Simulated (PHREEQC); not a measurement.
Part of a PHREEQC output (ion-association model, phreeqc.dat) (species under 1e-09 mol/kgw left out):

```
Initial solution 1.

-----------------------------Solution composition------------------------------

	Elements           Molality       Moles

	Ca                8.800e-03   8.800e-03
	Cl                1.760e-02   1.760e-02
	Na                2.100e-02   2.100e-02
	S(6)              1.050e-02   1.050e-02
	Si                4.000e-05   4.000e-05

----------------------------Description of solution----------------------------

                                       pH  =   6.951      Charge balance
                                       pe  =   4.000
    Specific Conductance (µS/cm,  25°C)  = 3661
                        Density (g/cm³)  =   0.99919
                               Volume (L)  =   1.00329
                        Activity of water  =   0.999
                 Ionic strength (mol/kgw)  =   4.876e-02
                       Mass of water (kg)  =   1.000e+00
                 Total alkalinity (eq/kg)  =  -3.988e-17
                       Temperature (°C)  =  25.00
                  Electrical balance (eq)  =  -6.630e-12
 Percent error, 100*(Cat-|An|)/(Cat+|An|)  =  -0.00
                               Iterations  =   4
                                  Total H  = 1.110126e+02
                                  Total O  = 5.554838e+01

----------------------------Distribution of species----------------------------

                                               Log       Log       Log    mole V
   Species          Molality    Activity  Molality  Activity     Gamma  cm³/mol

   H+              1.308e-07   1.118e-07    -6.883    -6.951    -0.068      0.00
   OH-             1.112e-07   9.042e-08    -6.954    -7.044    -0.090     -3.88
   H2O             5.551e+01   9.991e-01     1.744    -0.000     0.000     18.07
Ca            8.800e-03
   Ca+2            6.707e-03   3.191e-03    -2.174    -2.496    -0.323    -17.63
   CaSO4           2.093e-03   2.117e-03    -2.679    -2.674     0.005      7.50
   CaOH+           5.751e-09   4.731e-09    -8.240    -8.325    -0.085     (0)
   CaHSO4+         1.892e-09   1.556e-09    -8.723    -8.808    -0.085     (0)
Cl            1.760e-02
   Cl-             1.760e-02   1.436e-02    -1.754    -1.843    -0.088     18.25
Na            2.100e-02
   Na+             2.062e-02   1.703e-02    -1.686    -1.769    -0.083     -1.21
   NaSO4-          3.837e-04   3.185e-04    -3.416    -3.497    -0.081     15.42
S(6)          1.050e-02
   SO4-2           8.023e-03   3.731e-03    -2.096    -2.428    -0.333     15.23
   CaSO4           2.093e-03   2.117e-03    -2.679    -2.674     0.005      7.50
   NaSO4-          3.837e-04   3.185e-04    -3.416    -3.497    -0.081     15.42
   HSO4-           4.931e-08   4.057e-08    -7.307    -7.392    -0.085     40.45
   CaHSO4+         1.892e-09   1.556e-09    -8.723    -8.808    -0.085     (0)
Si            4.000e-05
   H4SiO4          3.993e-05   4.039e-05    -4.399    -4.394     0.005     52.08
   H3SiO4-         6.510e-08   5.325e-08    -7.186    -7.274    -0.087     28.15

------------------------------Saturation indices-------------------------------

  Phase               SI** log IAP   log K(298 K,   1 atm)

  Chalcedony       -0.84     -4.39   -3.55  SiO2
  Gypsum           -0.34     -4.93   -4.58  CaSO4:2H2O
  H2(g)           -21.95    -25.05   -3.10  H2
  H2O(g)           -1.50     -0.00    1.50  H2O
  Halite           -5.18     -3.61    1.57  NaCl
  O2(g)           -39.38    -42.28   -2.89  O2
  Quartz           -0.41     -4.39   -3.98  SiO2
  SiO2(a)          -1.68     -4.39   -2.71  SiO2

**For a gas, SI = log10(fugacity). Fugacity = pressure * phi / 1 atm.
  For ideal gases, phi = 1.
```

Q: What share of the Ca does its main species hold, and what mean charge does dissolved Ca carry?

A: Ca+2 holds 76 % of the Ca; over all its species the charge per Ca is 1.52.

No solid was allowed to form. Species that the database lacks are ignored. Rows of some solids may be left out of the saturation table. The pe isn't typed and stays at its default of 4, so the indices of metals, sulfur and redox gases mean little.
